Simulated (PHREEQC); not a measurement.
Metal-bearing waste water: an equilibrium model

Dissolve 0.0012 mol/kgw NiSO4, 0.00039 mol/kgw CuCl2 and 0.013 mol/kgw H2SO4 at 35 °C. Closed to the air; pH follows from the charge balance.

Computed with PHREEQC (ion-association model, wateq4f.dat).

### Question
Give the saturation index SI = log(IAP/K) of Morenosite (NiSO4:7H2O), Chalcanthite (CuSO4:5H2O), before anything precipitates. Which could form?

### Answer
Morenosite -3.53; Chalcanthite -3.69. All of them are undersaturated. (pH 1.79.)

A positive SI says that a solid can form, not how fast.
